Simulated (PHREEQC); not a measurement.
H3PO4 is added in steps, without added water, to 1 kg of water holding 98 mmol/kgw Pb(NO3)2, 0.085 mmol/kgw ZnCl2, 15 mmol/kgw NaF and 1.3 mmol/kgw Na2SO4, at 24 °C. Oxygen is held at 0.21 atm. No CO2 enters from the air. Nothing may precipitate in this run.

Base run: PHREEQC, ion-association model, wateq4f.dat. Each further column changes one thing. The table gives pH.

| H3PO4 added (mol) | base | temperature from 24 to 55 °C | Na2SO4 from 0.0013 to 0.013 mol/kgw | NaF from 0.015 to 0.0075 mol/kgw | solids may form |
|---|---|---|---|---|---|
| 0 | 4.87 | 4.97 | 4.90 | 4.73 | 4.60 |
| 0.004583 | 3.34 | 3.55 | 3.36 | 3.04 | 2.38 |
| 0.009167 | 2.96 | 3.14 | 2.97 | 2.66 | 2.04 |
| 0.01604 | 2.61 | 2.75 | 2.63 | 2.37 | 1.85 |
| 0.02063 | 2.46 | 2.58 | 2.48 | 2.25 | 1.79 |
| 0.02521 | 2.35 | 2.45 | 2.36 | 2.17 | 1.75 |
| 0.02979 | 2.26 | 2.36 | 2.28 | 2.10 | 1.71 |
| 0.03438 | 2.19 | 2.28 | 2.20 | 2.05 | 1.68 |
| 0.03896 | 2.13 | 2.22 | 2.15 | 2.00 | 1.66 |
| 0.04583 | 2.06 | 2.14 | 2.07 | 1.94 | 1.63 |
| 0.05042 | 2.02 | 2.10 | 2.03 | 1.91 | 1.61 |
| 0.055 | 1.98 | 2.06 | 2.00 | 1.88 | 1.60 |

In at least one series the solution becomes supersaturated in solids that the run did not let form, among them PbF2, Matlockite, Anglesite, Clpyromorphite, Hxypyromorphite. wateq4f.dat counts part of the HF as a dimer, H2F2, which phreeqc.dat doesn't know; its constant is uncertain. H3PO4, which wateq4f.dat lacks, is added to it with the constant of phreeqc.dat. The database has no phosphate complexes of Pb, Zn. Constants without temperature data keep their 25 °C values here. Solids allowed in the column 'solids may form': PbF2, Matlockite, Zn(OH)2-e, Zn4(OH)6SO4, Zn5(OH)8Cl2, Zn3(PO4)2:4w, Litharge, Anglesite, Cotunnite, Laurionite, Clpyromorphite, Hxypyromorphite, Larnakite, Halite, Mirabilite, Goslarite, ZnF2.
